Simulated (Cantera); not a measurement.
Input (Python, Cantera):

```python
import numpy as np
import cantera as ct

gas = ct.Solution("gri30.yaml")


def delay(T, t_max=10):
    gas.TPX = T, 100000, {'CH3OH': 1, 'O2': 2.05, 'N2': 7.73, 'H2O': 2.1}
    reactor = ct.IdealGasConstPressureReactor(gas, clone=False)
    net = ct.ReactorNet([reactor])
    net.rtol, net.atol = 1e-8, 1e-16
    while net.time < t_max:
        t_old, T_old = net.time, reactor.T
        net.step()
        if reactor.T > T + 400:  # ignition: a rise of 400 K
            return t_old + (T + 400 - T_old) / (reactor.T - T_old) * (net.time - t_old)
    return np.nan


taus = []
for T in [1350, 1425, 1500, 1575, 1650]:
    taus.append(delay(T))
    print(f"T0 = {T:6g} K   tau = {taus[-1]:.4e} s")

# d ln(tau) / d ln(k), from doubling and halving each rate constant
T, sens = 1575, []
for i in range(gas.n_reactions):
    gas.set_multiplier(2.0, i)
    up = delay(T)
    gas.set_multiplier(0.5, i)
    down = delay(T)
    gas.set_multiplier(1.0, i)
    sens.append((np.log(up / down) / np.log(4.0), gas.reaction(i).equation))
sens.sort(key=lambda x: -abs(x[0]))
print(f"sensitivities at {T} K")
for s, eq in sens[:10]:
    print(f"{s:8.3f}  {eq}")
```

Result:

```
T0 =   1350 K   tau = 8.6703e-04 s
T0 =   1425 K   tau = 3.6736e-04 s
T0 =   1500 K   tau = 1.7727e-04 s
T0 =   1575 K   tau = 9.6009e-05 s
T0 =   1650 K   tau = 5.8481e-05 s
sensitivities at 1575 K
  -0.273  H + O2 <=> O + OH
  -0.204  2 OH (+M) <=> H2O2 (+M)
  -0.164  CH2O + HO2 <=> H2O2 + HCO
  -0.130  CH3 + OH (+M) <=> CH3OH (+M)
  -0.123  CH3OH + OH <=> CH3O + H2O
  -0.108  CH2(S) + H2O (+M) <=> CH3OH (+M)
   0.102  CH3OH + H <=> CH2OH + H2
   0.086  HO2 + OH <=> H2O + O2
   0.081  H + HO2 <=> H2 + O2
   0.064  CH2O + H <=> H2 + HCO
```

Cantera simulation using GRI-Mech 3.0 (53 species, 325 reactions); the numbers are that mechanism's predictions, not measurements. GRI-Mech 3.0 was tuned for natural gas; its chemistry of methanol as a main component is partial and can be far from experiment.
